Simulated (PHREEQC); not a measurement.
PHREEQC input (ion-association model, phreeqc.dat):

```
SOLUTION 1
  temp 25
  units mmol/kgw
  pH 7 charge
  F 122.758
  Na 120
  Si 0.093
  S(6) 2.2
END
```

Output:

```
Initial solution 1.

-----------------------------Solution composition------------------------------

	Elements           Molality       Moles

	F                 1.228e-01   1.228e-01
	Na                1.200e-01   1.200e-01
	S(6)              2.200e-03   2.200e-03
	Si                9.300e-05   9.300e-05

----------------------------Description of solution----------------------------

                                       pH  =   4.401      Charge balance
                                       pe  =   4.000
    Specific Conductance (µS/cm,  25°C)  = 9915
                        Density (g/cm³)  =   1.00240
                               Volume (L)  =   1.00290
                        Activity of water  =   0.996
                 Ionic strength (mol/kgw)  =   1.175e-01
                       Mass of water (kg)  =   1.000e+00
                 Total alkalinity (eq/kg)  =  -7.158e-03
                       Temperature (°C)  =  25.00
                  Electrical balance (eq)  =  -1.812e-15
 Percent error, 100*(Cat-|An|)/(Cat+|An|)  =  -0.00
                               Iterations  =  17
                                  Total H  = 1.110192e+02
                                  Total O  = 5.551502e+01

----------------------------Distribution of species----------------------------

                                               Log       Log       Log    mole V
   Species          Molality    Activity  Molality  Activity     Gamma  cm³/mol

   H+              4.849e-05   3.970e-05    -4.314    -4.401    -0.087      0.00
   OH-             3.389e-10   2.539e-10    -9.470    -9.595    -0.125     -3.69
   H2O             5.551e+01   9.960e-01     1.744    -0.002     0.000     18.07
F             1.228e-01
   F-              1.094e-01   8.194e-02    -0.961    -1.087    -0.125     -1.02
   HF              4.748e-03   4.879e-03    -2.323    -2.312     0.012     12.50
   NaF             4.114e-03   4.226e-03    -2.386    -2.374     0.012      7.26
   HF2-            1.986e-03   1.534e-03    -2.702    -2.814    -0.112     22.35
   SiF6-2          9.300e-05   3.320e-05    -4.032    -4.479    -0.447     43.75
H(0)          2.172e-20
   H2              1.086e-20   1.116e-20   -19.964   -19.952     0.012     28.61
Na            1.200e-01
   Na+             1.155e-01   8.964e-02    -0.937    -1.048    -0.110     -1.06
   NaF             4.114e-03   4.226e-03    -2.386    -2.374     0.012      7.26
   NaSO4-          3.718e-04   2.895e-04    -3.430    -3.538    -0.109     16.56
   NaOH            2.215e-21   2.276e-21   -20.655   -20.643     0.012     (0)
O(0)          0.000e+00
   O2              0.000e+00   0.000e+00   -52.490   -52.479     0.012     30.40
S(6)          2.200e-03
   SO4-2           1.825e-03   6.444e-04    -2.739    -3.191    -0.452     15.69
   NaSO4-          3.718e-04   2.895e-04    -3.430    -3.538    -0.109     16.56
   HSO4-           3.221e-06   2.487e-06    -5.492    -5.604    -0.112     40.56
Si            9.300e-05
   SiF6-2          9.300e-05   3.320e-05    -4.032    -4.479    -0.447     43.75
   H4SiO4          2.794e-11   2.871e-11   -10.554   -10.542     0.012     52.08
   H3SiO4-         1.407e-16   1.066e-16   -15.852   -15.972    -0.121     28.27
   H2SiO4-2        4.972e-25   1.827e-25   -24.303   -24.738    -0.435     (0)

------------------------------Saturation indices-------------------------------

  Phase               SI** log IAP   log K(298 K,   1 atm)

  Chalcedony       -6.99    -10.54   -3.55  SiO2
  H2(g)           -16.85    -19.95   -3.10  H2
  H2O(g)           -1.50     -0.00    1.50  H2O
  O2(g)           -49.59    -52.48   -2.89  O2
  Quartz           -6.56    -10.54   -3.98  SiO2
  SiO2(a)          -7.83    -10.54   -2.71  SiO2

**For a gas, SI = log10(fugacity). Fugacity = pressure * phi / 1 atm.
  For ideal gases, phi = 1.
```

Precipitation was switched off in this run. Complexes and solids missing from the database can't appear. SiF6-2 is the database's only silicon fluoride. Rows of some solids may be left out of the saturation table. The pe isn't typed and stays at its default of 4, so the indices of metals, sulfur and redox gases mean little.
